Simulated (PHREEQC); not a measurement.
Solution A (0.03 mol MgCl2, 0.0028 mol MgSO4 and 0.0086 mol LiCl per kg of water) is mixed with solution B (11 mmol/kgw NaHCO3, 10 mmol/kgw KOH and 0.11 mmol/kgw KCl) at 80 °C; shares are by mass of water, 1 kg in all. Oxygen alone is held at its pressure in air (log pO2 = -0.68). The system is closed to CO2. The run lets Brucite, Nesquehonite, Halite, Mirabilite, Epsomite, Nahcolite, Natron precipitate or redissolve, and no other solid.

The series has 11 steps of share of solution B, from 0 to 1.

All values are PHREEQC results (ion-association model, wateq4f.dat), not measurements.

Which solids form, in which order, and at which step of the series does each first stand?

Brucite from share of solution B = 0.1 (pH 7.87), last present at share of solution B = 0.9.

Constants without temperature data keep their 25 °C values here.
